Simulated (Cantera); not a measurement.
Source: NASA polynomial tables (part measured, part estimated), evaluated in Cantera. Values are per mole of reaction as written; species without (g) are pure solids or liquids, kept so even where they would boil at 1 bar. The tables' values for BOCl are old estimates.

3 BOCl(g) → 3 B + 3 Cl(g) + O3(g)

| T (K) | ΔH° (kJ) | ΔS° (J/K) | ΔG° (kJ) | log10 K | condensed phases |
|---|---|---|---|---|---|
| 1125 | 1471.4 | 64.0 | 1399.5 | -64.98 | B(s) |
| 1275 | 1475.0 | 67.0 | 1389.6 | -56.93 | B(s) |
| 1425 | 1478.8 | 69.8 | 1379.4 | -50.56 | B(s) |
| 1575 | 1482.8 | 72.4 | 1368.7 | -45.39 | B(s) |
| 1725 | 1487.2 | 75.1 | 1357.6 | -41.11 | B(s) |
| 1875 | [?] | [?] | [?] | [?] | B(s) |
| 2025 | 1497.6 | 80.7 | 1334.3 | -34.42 | B(s) |
| 2175 | [?] | [?] | [?] | [?] | B(s) |
| 2325 | 1510.5 | 86.6 | 1309.2 | -29.41 | B(s) |
| 2475 | 1668.9 | 153.9 | 1288.0 | -27.18 | B(l) |
| 2625 | 1677.2 | 157.2 | 1264.6 | -25.16 | B(l) |

Q: Some entries are withheld; supply them.

A: 
- 1875, ΔH° (kJ): 1492.1
- 1875, ΔS° (J/K): 77.8
- 1875, ΔG° (kJ): 1346.2
- 1875, log10 K: -37.50
- 2175, ΔH° (kJ): 1503.7
- 2175, ΔS° (J/K): 83.6
- 2175, ΔG° (kJ): 1322.0
- 2175, log10 K: -31.75
